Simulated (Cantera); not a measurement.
## Dilute partial oxidation

An isothermal, constant-pressure homogeneous reactor starts with C2H6 : O2 : N2 = 0.027 : 0.021 : 1 (molar parts), equivalence ratio 4.5, at 1125 K and 0.661 atm.

Detailed kinetics in Cantera: GRI-Mech 3.0 (53 species, 325 reactions). The temperature is held fixed by assumption; the heat of reaction is taken as removed at once.

| t (s) | x C2H6 | x O2 | x CO | x CH3 | x H2 |
|---|---|---|---|---|---|
| 1.00e-6 | 0.0258 | 0.0200 | <1e-12 | 4.69e-9 | <1e-12 |
| 3.51e-6 | 0.0258 | 0.0200 | <1e-12 | 1.64e-8 | 5.18e-12 |
| 1.23e-5 | 0.0258 | 0.0200 | <1e-12 | 5.71e-8 | 8.50e-11 |
| 4.33e-5 | 0.0258 | 0.0200 | <1e-12 | 1.94e-7 | 2.92e-9 |
| 0.000152 | 0.0258 | 0.0200 | 1.13e-12 | 6.05e-7 | 8.41e-8 |
| 0.000534 | 0.0258 | 0.0200 | 7.10e-11 | 1.40e-6 | 1.43e-6 |
| 0.00187 | 0.0257 | 0.0200 | 7.35e-9 | 1.19e-6 | 1.56e-5 |
| 0.00658 | 0.0255 | 0.0200 | 5.00e-7 | 5.89e-7 | 0.000123 |
| 0.0231 | 0.0225 | 0.0191 | 5.64e-5 | 9.51e-7 | 0.00182 |
| 0.0811 | 0.000528 | 0.000548 | 0.0178 | 1.02e-5 | 0.0221 |
| 0.285 | 0.000136 | 4.48e-5 | 0.0190 | 1.32e-6 | 0.0236 |
| 1.00 | 7.20e-5 | 6.29e-6 | 0.0191 | 3.90e-7 | 0.0244 |
x: mole fraction; the columns are a selection and need not sum to one.

Equilibrium at this temperature and pressure: C2H6 6.93e-7, O2 <1e-12, CO 0.0377, CH3 3.88e-8, H2 0.0540 (gas phase only).
